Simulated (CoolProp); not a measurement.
The fluid at 404.9 K and 3.96 MPa (liquid) is heated at constant pressure to 439.3 K. The same conditions are run with several fluids, on thermodynamics alone (safety and materials aside).

Model: reference Helmholtz-energy equation of state of each fluid (R1234ze(Z): Akasaka 2019; 1,2-dichloroethane: Thol 2015; n-nonane: Lemmon 2006; R11: Jacobsen 1992; octamethylcyclotetrasiloxane (D4): Thol 2015), in CoolProp.

```csv
fluid,heat (kJ/kg),final phase,final density (kg/m³)
R1234ze(Z),___,supercritical,259
"1,2-dichloroethane",___,liquid,___
n-nonane,93.1,liquid,603
R11,___,liquid,1040
octamethylcyclotetrasiloxane (D4),___,liquid,___
```

Problem. What belongs in the gaps?

Solution. 
- R1234ze(Z), heat (kJ/kg): 121
- 1,2-dichloroethane, heat (kJ/kg): 50.0
- 1,2-dichloroethane, final density (kg/m³): 1020
- R11, heat (kJ/kg): 38.2
- octamethylcyclotetrasiloxane (D4), heat (kJ/kg): 65.9
- octamethylcyclotetrasiloxane (D4), final density (kg/m³): 795
